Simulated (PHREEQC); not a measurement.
PHREEQC input (ion-association model, phreeqc.dat):

```
SOLUTION 1
  temp 25
  units mol/kgw
  pH 7 charge
  K 0.0087
  Si 0.0038
  C(4) 0.00071
  Na 0.00142
END
```

Output (species under 1e-10 mol/kgw left out):

```
Initial solution 1.

-----------------------------Solution composition------------------------------

	Elements           Molality       Moles

	C(4)              7.100e-04   7.100e-04
	K                 8.700e-03   8.700e-03
	Na                1.420e-03   1.420e-03
	Si                3.800e-03   3.800e-03

----------------------------Description of solution----------------------------

                                       pH  =  11.632      Charge balance
                                       pe  =   4.000
    Specific Conductance (µS/cm,  25°C)  = 1633
                        Density (g/cm³)  =   0.99774
                               Volume (L)  =   1.00312
                        Activity of water  =   1.000
                 Ionic strength (mol/kgw)  =   1.092e-02
                       Mass of water (kg)  =   1.000e+00
                 Total alkalinity (eq/kg)  =   1.012e-02
                       Total CO2 (mol/kg)  =   7.100e-04
                       Temperature (°C)  =  25.00
                  Electrical balance (eq)  =  -1.660e-12
 Percent error, 100*(Cat-|An|)/(Cat+|An|)  =  -0.00
                               Iterations  =   8
                                  Total H  = 1.110286e+02
                                  Total O  = 5.552838e+01

----------------------------Distribution of species----------------------------

                                               Log       Log       Log    mole V
   Species          Molality    Activity  Molality  Activity     Gamma  cm³/mol

   OH-             4.833e-03   4.332e-03    -2.316    -2.363    -0.048     -4.03
   H2O             5.551e+01   9.997e-01     1.744    -0.000     0.000     18.07
C(4)          7.100e-04
   CO3-2           6.737e-04   4.452e-04    -3.172    -3.351    -0.180     -4.99
   HCO3-           2.460e-05   2.218e-05    -4.609    -4.654    -0.045     24.78
   NaCO3-          1.170e-05   1.051e-05    -4.932    -4.979    -0.047     -0.91
   NaHCO3          1.576e-08   1.580e-08    -7.802    -7.801     0.001      1.80
   CO2             1.162e-10   1.165e-10    -9.935    -9.934     0.001     34.43
K             8.700e-03
   K+              8.700e-03   7.800e-03    -2.060    -2.108    -0.047      9.07
Na            1.420e-03
   Na+             1.408e-03   1.267e-03    -2.851    -2.897    -0.046     -1.37
   NaCO3-          1.170e-05   1.051e-05    -4.932    -4.979    -0.047     -0.91
   NaHCO3          1.576e-08   1.580e-08    -7.802    -7.801     0.001      1.80
Si            3.800e-03
   H3SiO4-         3.606e-03   3.237e-03    -2.443    -2.490    -0.047     28.04
   H2SiO4-2        1.426e-04   9.427e-05    -3.846    -4.026    -0.180     (0)
   H4SiO4          5.116e-05   5.129e-05    -4.291    -4.290     0.001     52.08

------------------------------Saturation indices-------------------------------

  Phase               SI** log IAP   log K(298 K,   1 atm)

  Chalcedony       -0.74     -4.29   -3.55  SiO2
  CO2(g)           -8.47     -9.93   -1.47  CO2
  H2(g)           -31.31    -34.41   -3.10  H2
  H2O(g)           -1.50     -0.00    1.50  H2O
  O2(g)           -20.66    -23.55   -2.89  O2
  Quartz           -0.31     -4.29   -3.98  SiO2
  SiO2(a)          -1.58     -4.29   -2.71  SiO2

**For a gas, SI = log10(fugacity). Fugacity = pressure * phi / 1 atm.
  For ideal gases, phi = 1.
```

Precipitation was switched off in this run. Species that the database lacks are ignored. Rows of some solids may be left out of the saturation table. The pe isn't typed and stays at its default of 4, so the indices of metals, sulfur and redox gases mean little. The printed conductance leaves out ions that have no diffusion coefficient in the database.
